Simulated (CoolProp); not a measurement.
CHF3 (R23) at 293.15 K and 3.12 MPa flows at 0.093 m/s in a round tube of 12.7 mm bore and 1.5 µm roughness, fully developed (64/Re and Nu = 3.66 if laminar; Colebrook and Gnielinski if turbulent). Each further row changes one setting.

Model: reference Helmholtz-energy equation of state, Penoncello 2003, in CoolProp.

```csv
case,Reynolds number,Darcy friction factor,pressure drop (Pa/m),heat-transfer coefficient (W/(m² K)),mass flow (kg/h)
as stated,9640,?,?,?,?
velocity 0.186 m/s,19300,0.0264,4.74,?,11.2
diameter 25.4 mm,19300,?,0.590,?,22.4
```

Question: Some entries are withheld; supply them.

Answer: 
- as stated, Darcy friction factor: 0.0314
- as stated, pressure drop (Pa/m): 1.41
- as stated, heat-transfer coefficient (W/(m² K)): 55.7
- as stated, mass flow (kg/h): 5.60
- velocity 0.186 m/s, heat-transfer coefficient (W/(m² K)): 99.9
- diameter 25.4 mm, Darcy friction factor: 0.0262
- diameter 25.4 mm, heat-transfer coefficient (W/(m² K)): 49.7

Viscosity comes from a separate model (Shan 2000). Thermal conductivity comes from a separate model (Shan 2000).
